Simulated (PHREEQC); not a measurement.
Part of a PHREEQC output (ion-association model, phreeqc.dat) (species under 1e-09 mol/kgw left out):

```
Initial solution 1.

-----------------------------Solution composition------------------------------

	Elements           Molality       Moles

	Cl                1.940e-03   1.940e-03
	Li                1.400e-04   1.400e-04
	Na                1.520e-04   1.520e-04
	S(6)              7.600e-05   7.600e-05

----------------------------Description of solution----------------------------

                                       pH  =   2.769      Charge balance
                                       pe  =   4.000
    Specific Conductance (µS/cm,  40°C)  = 1047
                        Density (g/cm³)  =   0.99226
                               Volume (L)  =   1.00789
                        Activity of water  =   1.000
                 Ionic strength (mol/kgw)  =   2.143e-03
                       Mass of water (kg)  =   1.000e+00
                 Total alkalinity (eq/kg)  =  -1.800e-03
                       Temperature (°C)  =  40.00
                  Electrical balance (eq)  =   1.407e-11
 Percent error, 100*(Cat-|An|)/(Cat+|An|)  =   0.00
                               Iterations  =   6
                                  Total H  = 1.110142e+02
                                  Total O  = 5.550652e+01

----------------------------Distribution of species----------------------------

                                               Log       Log       Log    mole V
   Species          Molality    Activity  Molality  Activity     Gamma  cm³/mol

   H+              1.787e-03   1.702e-03    -2.748    -2.769    -0.021      0.00
   H2O             5.551e+01   9.999e-01     1.744    -0.000     0.000     18.16
Cl            1.940e-03
   Cl-             1.940e-03   1.840e-03    -2.712    -2.735    -0.023     18.30
Li            1.400e-04
   Li+             1.400e-04   1.330e-04    -3.854    -3.876    -0.022     -1.77
   LiSO4-          3.142e-08   2.983e-08    -7.503    -7.525    -0.023     (0)
Na            1.520e-04
   Na+             1.520e-04   1.442e-04    -3.818    -3.841    -0.023     -0.81
   NaSO4-          4.283e-08   4.067e-08    -7.368    -7.391    -0.022     13.15
S(6)          7.600e-05
   SO4-2           6.326e-05   5.139e-05    -4.199    -4.289    -0.090     15.84
   HSO4-           1.267e-05   1.202e-05    -4.897    -4.920    -0.023     41.02
   NaSO4-          4.283e-08   4.067e-08    -7.368    -7.391    -0.022     13.15
   LiSO4-          3.142e-08   2.983e-08    -7.503    -7.525    -0.023     (0)

------------------------------Saturation indices-------------------------------

  Phase               SI** log IAP   log K(313 K,   1 atm)

  H2(g)           -13.62    -16.75   -3.13  H2
  H2O(g)           -1.14     -0.00    1.14  H2O
  Halite           -8.16     -6.58    1.58  NaCl
  O2(g)           -51.29    -54.27   -2.98  O2

**For a gas, SI = log10(fugacity). Fugacity = pressure * phi / 1 atm.
  For ideal gases, phi = 1.
```

Question: What share of the S does its main species hold, and what mean charge does dissolved S carry?

Answer: SO4-2 holds 83 % of the S; over all its species the charge per S is -1.83.

No solid was allowed to form. Constants without temperature data keep their 25 °C values here. Rows of some solids may be left out of the saturation table. The pe isn't typed and stays at its default of 4, so the indices of metals, sulfur and redox gases mean little. Solids whose constants lack an enthalpy keep their 25 °C log K in the table.
